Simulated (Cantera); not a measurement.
Input (Python, Cantera):

```python
import numpy as np
import cantera as ct

gas = ct.Solution("gri30.yaml")
gas.TPX = 525, 40000, {'C2H4': 1, 'O2': 4.48, 'N2': 14.3}
flame = ct.FreeFlame(gas, width=0.076)
flame.set_refine_criteria(ratio=3, slope=0.08, curve=0.16)
flame.transport_model = "mixture-averaged"
flame.solve(loglevel=0, auto=True)
z, T = flame.grid, flame.T
thick = (T[-1] - T[0]) / np.gradient(T, z).max()
show = ['C2H4', 'O2', 'CH2CO', 'CH2', 'H2', 'NO2']
print(f"laminar burning velocity  {flame.velocity[0] * 100:.3f} cm/s")
print(f"burnt temperature         {T[-1]:.1f} K")
print(f"thermal thickness         {thick * 1e3:.4f} mm")
print(f"grid points               {len(z)}")
z0 = z[flame.heat_release_rate.argmax()]
print(f"{'z/mm':>9s}{'T/K':>9s}{'u/(m/s)':>9s}" + "".join(f"{s:>11s}" for s in show))
rows = []
for k in (-3, -2, -1.5, -1, -0.5, -0.25, 0, 0.25, 0.5, 1, 2, 4, 8):
    zz = z0 + k * thick
    rows.append([k * thick, np.interp(zz, z, T), np.interp(zz, z, flame.velocity),
                 *(np.interp(zz, z, flame.X[gas.species_index(s)]) for s in show)])
    print(f"{rows[-1][0] * 1e3:9.3f}{rows[-1][1]:9.1f}{rows[-1][2]:9.3f}" + "".join(f"{x:11.3e}" for x in rows[-1][3:]))
```

Result:

```
laminar burning velocity  193.302 cm/s
burnt temperature         2241.3 K
thermal thickness         0.6060 mm
grid points               169
     z/mm      T/K  u/(m/s)       C2H4         O2      CH2CO        CH2         H2        NO2
   -1.818    525.0    1.933  5.055e-02  2.265e-01  4.859e-10  3.231e-18  1.419e-04  4.627e-13
   -1.212    525.2    1.935  5.053e-02  2.264e-01  1.630e-08  4.302e-15  5.402e-04  1.091e-11
   -0.909    526.2    1.940  5.048e-02  2.261e-01  1.377e-07  2.694e-13  1.160e-03  7.316e-11
   -0.606    536.9    1.983  5.022e-02  2.250e-01  2.839e-06  6.426e-11  2.746e-03  8.934e-10
   -0.303    733.2    2.736  4.405e-02  2.094e-01  2.076e-04  5.025e-07  6.804e-03  7.769e-09
   -0.152   1105.1    4.183  2.801e-02  1.767e-01  1.279e-03  1.010e-05  9.638e-03  4.737e-09
    0.000   1490.1    5.719  8.415e-03  1.365e-01  2.094e-03  3.617e-05  1.074e-02  2.204e-09
    0.152   1680.1    6.486  8.438e-04  1.103e-01  7.716e-04  2.140e-05  8.640e-03  6.816e-10
    0.303   1731.4    6.682  3.517e-05  9.848e-02  1.078e-04  2.426e-06  6.470e-03  4.094e-10
    0.606   1773.9    6.815  3.883e-08  8.931e-02  8.804e-07  1.387e-08  5.576e-03  5.633e-10
    1.212   1834.0    6.998  1.587e-12  8.310e-02  3.728e-10  5.731e-12  5.878e-03  9.163e-10
    2.424   1910.8    7.247  2.027e-18  8.001e-02  8.842e-15  1.535e-16  5.476e-03  1.718e-09
    4.848   2000.1    7.538  1.075e-26  7.854e-02  1.143e-20  4.869e-18  4.373e-03  3.579e-09
```

Cantera simulation using GRI-Mech 3.0 (53 species, 325 reactions); the numbers are that mechanism's predictions, not measurements. GRI-Mech 3.0 was tuned for natural gas; its chemistry of ethylene as a main component is partial and can be far from experiment. Burning velocities carry a grid error of a few per cent, more on coarse grids.
